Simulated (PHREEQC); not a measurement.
PHREEQC input (ion-association model, phreeqc.dat):

```
SOLUTION_MASTER_SPECIES
  Tma  Tma+  0  Tma  74.145  # tetramethylammonium, taken as a free cation
SOLUTION_SPECIES
  Tma+ = Tma+
    -log_k 0
    -gamma 4.0 0
SOLUTION 1
  temp 20
  units mmol/kgw
  pH 7 charge
  Na 19.06
  Si 0.03
  Cl 1.95
  Tma 1.95
END
```

Output:

```
Initial solution 1.

-----------------------------Solution composition------------------------------

	Elements           Molality       Moles

	Cl                1.950e-03   1.950e-03
	Na                1.906e-02   1.906e-02
	Si                3.000e-05   3.000e-05
	Tma               1.950e-03   1.950e-03

----------------------------Description of solution----------------------------

                                       pH  =  12.381      Charge balance
                                       pe  =   4.000
    Specific Conductance (µS/cm,  20°C)  = 3925
                        Density (g/cm³)  =   0.99925
                               Volume (L)  =   1.00173
                        Activity of water  =   0.999
                 Ionic strength (mol/kgw)  =   2.101e-02
                       Mass of water (kg)  =   1.000e+00
                 Total alkalinity (eq/kg)  =   1.906e-02
                       Temperature (°C)  =  20.00
                  Electrical balance (eq)  =  -2.190e-17
 Percent error, 100*(Cat-|An|)/(Cat+|An|)  =  -0.00
                               Iterations  =  10
                                  Total H  = 1.110315e+02
                                  Total O  = 5.552536e+01

----------------------------Distribution of species----------------------------

                                               Log       Log       Log    mole V
   Species          Molality    Activity  Molality  Activity     Gamma  cm³/mol

   OH-             1.903e-02   1.646e-02    -1.721    -1.784    -0.063     -4.21
   H+              4.677e-13   4.156e-13   -12.330   -12.381    -0.051      0.00
   H2O             5.551e+01   9.993e-01     1.744    -0.000     0.000     18.05
Cl            1.950e-03
   Cl-             1.950e-03   1.690e-03    -2.710    -2.772    -0.062     18.01
H(0)          2.560e-36
   H2              1.280e-36   1.286e-36   -35.893   -35.891     0.002     28.61
Na            1.906e-02
   Na+             1.906e-02   1.661e-02    -1.720    -1.780    -0.060     -1.60
   NaOH            2.721e-14   2.735e-14   -13.565   -13.563     0.002     (0)
O(0)          1.145e-22
   O2              5.723e-23   5.751e-23   -22.242   -22.240     0.002     29.98
Si            3.000e-05
   H3SiO4-         2.549e-05   2.212e-05    -4.594    -4.655    -0.062     27.94
   H2SiO4-2        4.432e-06   2.589e-06    -5.353    -5.587    -0.233     (0)
   H4SiO4          7.426e-08   7.462e-08    -7.129    -7.127     0.002     52.53
Tma           1.950e-03
   Tma+            1.950e-03   1.692e-03    -2.710    -2.772    -0.062     (0)

------------------------------Saturation indices-------------------------------

  Phase               SI** log IAP   log K(293 K,   1 atm)

  Chalcedony       -3.52     -7.13   -3.61  SiO2
  H2(g)           -32.80    -35.89   -3.09  H2
  H2O(g)           -1.63     -0.00    1.63  H2O
  Halite           -6.12     -4.55    1.57  NaCl
  O2(g)           -19.39    -22.24   -2.85  O2
  Quartz           -3.07     -7.13   -4.06  SiO2
  SiO2(a)          -4.37     -7.13   -2.75  SiO2

**For a gas, SI = log10(fugacity). Fugacity = pressure * phi / 1 atm.
  For ideal gases, phi = 1.
```

No solid was allowed to form. (CH3)4N+ isn't in the database: it is added as a free cation with an ion size of 4 Å. Rows of some solids may be left out of the saturation table. The pe isn't typed and stays at its default of 4, so the indices of metals, sulfur and redox gases mean little. The printed conductance leaves out ions that have no diffusion coefficient in the database.
